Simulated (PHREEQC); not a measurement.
PHREEQC input (ion-association model, wateq4f.dat):

```
SOLUTION 1
  temp 11
  units mol/kgw
  pH 7 charge
  F 0.28
  Cs 0.14
  Si 4.1e-07
END
```

Output (species under 1e-12 mol/kgw left out):

```
Initial solution 1.

-----------------------------Solution composition------------------------------

	Elements           Molality       Moles

	Cs                1.400e-01   1.400e-01
	F                 2.800e-01   2.800e-01
	Si                4.100e-07   4.100e-07

----------------------------Description of solution----------------------------

                                       pH  =   3.138      Charge balance
                                       pe  =   4.000
                        Activity of water  =   0.994
                 Ionic strength (mol/kgw)  =   1.409e-01
                       Mass of water (kg)  =   1.000e+00
                 Total alkalinity (eq/kg)  =  -1.400e-01
                       Temperature (°C)  =  11.00
                  Electrical balance (eq)  =  -1.758e-16
 Percent error, 100*(Cat-|An|)/(Cat+|An|)  =  -0.00
                               Iterations  =  13
                                  Total H  = 1.111524e+02
                                  Total O  = 5.550622e+01

----------------------------Distribution of species----------------------------

                                               Log       Log       Log    mole V
   Species          Molality    Activity  Molality  Activity     Gamma  cm³/mol

   H+              8.926e-04   7.272e-04    -3.049    -3.138    -0.089      0.00
   OH-             5.904e-12   4.367e-12   -11.229   -11.360    -0.131     (0)
   H2O             5.551e+01   9.937e-01     1.744    -0.003     0.000     18.02
Cs            1.400e-01
   Cs+             1.400e-01   1.074e-01    -0.854    -0.969    -0.115     (0)
F             2.800e-01
   F-              1.136e-01   8.399e-02    -0.945    -1.076    -0.131     (0)
   HF              6.944e-02   7.173e-02    -1.158    -1.144     0.014     (0)
   HF2-            2.734e-02   2.022e-02    -1.563    -1.694    -0.131     (0)
   H2F2            2.116e-02   2.186e-02    -1.674    -1.660     0.014     (0)
   SiF6-2          4.100e-07   1.408e-07    -6.387    -6.852    -0.464     (0)
Si            4.100e-07
   SiF6-2          4.100e-07   1.408e-07    -6.387    -6.852    -0.464     (0)

------------------------------Saturation indices-------------------------------

  Phase               SI** log IAP   log K(284 K,   1 atm)

  Chalcedony      -14.89    -18.62   -3.72  SiO2
  Cristobalite    -14.83    -18.62   -3.79  SiO2
  H2(g)           -14.28    -17.36   -3.09  H2
  H2O(g)           -1.89     -0.00    1.89  H2O
  O2(g)           -59.62    -62.40   -2.78  O2
  Quartz          -14.42    -18.62   -4.20  SiO2
  Silicagel       -15.44    -18.62   -3.18  SiO2
  SiO2(a)         -15.78    -18.62   -2.83  SiO2

**For a gas, SI = log10(fugacity). Fugacity = pressure * phi / 1 atm.
  For ideal gases, phi = 1.
```

No solid was allowed to form. Species that the database lacks are ignored. wateq4f.dat counts part of the HF as a dimer, H2F2, which phreeqc.dat doesn't know; its constant is uncertain. At this temperature some constants are extrapolated from 25 °C, and those without enthalpy data are left unchanged. SiF6-2 is the database's only silicon fluoride. Rows of some solids may be left out of the saturation table. The pe isn't typed and stays at its default of 4, so the indices of metals, sulfur and redox gases mean little. Solids whose constants lack an enthalpy keep their 25 °C log K in the table.
